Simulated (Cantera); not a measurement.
Input: 1 mol SiC, 0.0014 mol O₂, a varied amount of N₂, equilibrated at 1 atm.

Cantera equilibrium calculation (NASA polynomials, part measured and part estimated; ideal gas, pure solids and liquids). Candidate condensed phases: C, Si, SiC, SiO₂, Si₂N₂O, Si₃N₄; 34 gas species. N₂ is the only nitrogen source here; it is nearly inert below about 1500 K, so the nitride shown seldom forms there in practice. Mutual solubility and eutectic melting of coexisting phases are not modelled. The numbers say what is thermodynamically allowed, not how fast it happens.

Stable condensed phases, one row left out:

```
T in K \ n(N₂) in mol
         3.2 4.2 5.5 7.3 9.6  13  17  22
   2273    A   A   A   A   A   A   A   A
   2173    A   A   A   A   A   A   A   A
   2073    B   B   B   A   A   A   A   A
   1973    B   B   B   B   B   B   B   B
   1873    B   B   B   B   B   B   B   B
   1773    B   B   B   B   B   B   B   B
   1573    C   C   C   C   C   D   D   D
   1473    C   C   C   C   C   C   C   C
   1373    C   C   C   C   C   C   C   C
   1273    C   C   C   C   C   C   C   C
   1173    C   C   C   C   C   C   C   C
   1073    C   C   C   C   C   C   C   C
    973    C   C   C   C   C   C   C   C
```

A: SiC; B: SiC + Si₃N₄; C: C + Si₂N₂O + Si₃N₄; D: C + Si₃N₄.

### Question
Give the row for 1673 K.

### Answer
3.2: C + Si₃N₄; 4.2: C + Si₃N₄; 5.5: C + Si₃N₄; 7.3: C + Si₃N₄; 9.6: C + Si₃N₄; 13: C + Si₃N₄; 17: C + Si₃N₄; 22: C + Si₃N₄.
